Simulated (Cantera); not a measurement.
Equilibrium for silicon oxide and oxynitride deposition: TEOS + CO2

Input: 1 mol TEOS, a varied amount of CO2, equilibrated at 10.0 mbar.

Method: chemical equilibrium by Gibbs-energy minimisation in Cantera with the NASA 1993 tables (ideal gas, pure condensed phases). Candidate condensed phases: C, C6H6, C7H8, C8H18, H2O, Si, SiC, SiO2; 123 gas species. The feed counts by its element totals alone. Mutual solubility and eutectic melting of coexisting phases are not modelled. The tables hold silica as quartz up to 1696 K and as liquid above; real silica turns to tridymite and cristobalite and melts near 1996 K. Kinetics and transport are ignored.

**Question.** Map the stable condensed phases over T = 400, 475, 550, 625, 700, 775, 850, 925, 1000, 1075, 1150, 1225, 1300 °C and n(CO2) in mol = 0.22, 0.34, 0.52, 0.81, 1.3, 2, 3, 4.7, 7.4.

**Answer.** 
```
T in °C \ n(CO2) in mol
         0.22 0.34 0.52 0.81  1.3    2    3  4.7  7.4
   1300     A    A    A    A    A    A    A    B    C
   1225     A    A    A    A    A    A    A    D    C
   1150     A    A    A    A    A    A    A    D    C
   1075     E    E    E    E    E    E    E    E    C
   1000     E    E    E    E    E    E    E    E    C
    925     E    E    E    E    E    E    E    E    C
    850     E    E    E    E    E    E    E    E    C
    775     E    E    E    E    E    E    E    E    C
    700     E    E    E    E    E    E    E    E    C
    625     E    E    E    E    E    E    E    E    C
    550     E    E    E    E    E    E    E    E    E
    475     E    E    E    E    E    E    E    E    E
    400     E    E    E    E    E    E    E    E    E
```
A: C + SiC; B: SiC; C: SiO2; D: SiC + SiO2; E: C + SiO2.
